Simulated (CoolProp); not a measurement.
A single-stage vapour-compression cycle with R1234ze(E): evaporating at 257.15 K (dew point), condensing at 285.15 K (bubble point), superheat 10 K, subcooling 0 K, compressor efficiency 0.9, no pressure losses. Each further row changes one setting.

Computed with CoolProp (reference Helmholtz-energy equation of state, Thol 2016).

| case | cooling COP | pressure ratio | discharge temperature (K) | refrigerating effect (kJ/kg) | volumetric capacity (kJ/m³) |
|---|---|---|---|---|---|
| as stated | 7.34 | 2.87 | 297.8 | 165 | 1020 |
| evaporating temperature 262.15 K | 9.30 | 2.33 | 297.0 | 169 | 1270 |
| condensing temperature 280.15 K | 9.15 | 2.42 | 292.6 | 172 | 1060 |
| subcooling 5 K | 7.64 | 2.87 | 297.8 | 172 | 1060 |
| superheat 20 K | 7.40 | 2.87 | 308.0 | 174 | 1030 |
| compressor efficiency 0.8 | 6.53 | 2.87 | 300.8 | 165 | 1020 |
